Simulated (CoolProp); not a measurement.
The numbers come from the reference Helmholtz-energy equation of state, Akasaka 2012 in CoolProp.

Problem. For CF3OCH3 (HFE-143m), give the phase and the cp (kJ/(kg K)), cv (kJ/(kg K)), expansivity (1/kK) at 146.85 °C and 7.2 MPa.

Solution. 
- 146.85 °C and 7.2 MPa: supercritical; cp 2.38, cv 1.15, expansivity 16.9
